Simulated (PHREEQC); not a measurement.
Part of a PHREEQC output (ion-association model, phreeqc.dat) (species under 1e-09 mol/kgw left out):

```
Initial solution 1.

-----------------------------Solution composition------------------------------

	Elements           Molality       Moles

	B                 1.100e-01   1.100e-01
	C(4)              1.716e-02   1.716e-02  Equilibrium with CO2(g)
	Cl                2.100e-04   2.100e-04
	Tma               4.110e-03   4.110e-03

----------------------------Description of solution----------------------------

                                       pH  =   5.747      Charge balance
                                       pe  =   4.000
    Specific Conductance (µS/cm,  75°C)  = 416
                        Density (g/cm³)  =   0.97765
                               Volume (L)  =   1.03098
                        Activity of water  =   0.998
                 Ionic strength (mol/kgw)  =   4.112e-03
                       Mass of water (kg)  =   1.000e+00
                 Total alkalinity (eq/kg)  =   3.900e-03
                       Total CO2 (mol/kg)  =   1.716e-02
                       Temperature (°C)  =  75.00
                  Electrical balance (eq)  =  -1.128e-17
 Percent error, 100*(Cat-|An|)/(Cat+|An|)  =  -0.00
                               Iterations  =  10
                                  Total H  = 1.113462e+02
                                  Total O  = 5.587436e+01

----------------------------Distribution of species----------------------------

                                               Log       Log       Log    mole V
   Species          Molality    Activity  Molality  Activity     Gamma  cm³/mol

   H+              1.918e-06   1.789e-06    -5.717    -5.747    -0.030      0.00
   OH-             1.237e-07   1.145e-07    -6.908    -6.941    -0.034     -4.38
   H2O             5.551e+01   9.978e-01     1.744    -0.001     0.000     18.48
B             1.100e-01
   H3BO3           1.099e-01   1.100e-01    -0.959    -0.959     0.000     41.59
   H2BO3-          8.347e-05   7.730e-05    -4.078    -4.112    -0.033     (0)
C(4)          1.716e-02
   CO2             1.332e-02   1.334e-02    -1.875    -1.875     0.000     37.08
   HCO3-           3.818e-03   3.543e-03    -2.418    -2.451    -0.032     25.68
   (CO2)2          1.131e-05   1.132e-05    -4.947    -4.946     0.000     74.15
   CO3-2           2.001e-07   1.484e-07    -6.699    -6.828    -0.130     -8.09
Cl            2.100e-04
   Cl-             2.100e-04   1.944e-04    -3.678    -3.711    -0.033     17.62
Tma           4.110e-03
   Tma+            4.110e-03   3.806e-03    -2.386    -2.419    -0.033     (0)

------------------------------Saturation indices-------------------------------

  Phase               SI** log IAP   log K(348 K,   1 atm)

  CO2(g)           -0.00     -1.87   -1.87  CO2	 Pressure   1.0 atm, phi 0.997
  H2(g)           -19.70    -22.83   -3.13  H2
  H2O(g)           -0.42     -0.00    0.42  H2O
  O2(g)           -29.81    -32.90   -3.10  O2

**For a gas, SI = log10(fugacity). Fugacity = pressure * phi / 1 atm.
  For ideal gases, phi = 1.
```

Task: What share of the C does its main species hold, and what mean charge does dissolved C carry?

Result: CO2 holds 78 % of the C; over all its species the charge per C is -0.22.

Precipitation was switched off in this run. Complexes and solids missing from the database can't appear. (CH3)4N+ isn't in the database: it is added as a free cation with an ion size of 4 Å. Away from 25 °C the constants follow the database's enthalpies or fits; those with neither stay at their 25 °C values. Rows of some solids may be left out of the saturation table. The pe isn't typed and stays at its default of 4, so the indices of metals, sulfur and redox gases mean little. The printed conductance leaves out ions that have no diffusion coefficient in the database. Solids whose constants lack an enthalpy keep their 25 °C log K in the table.
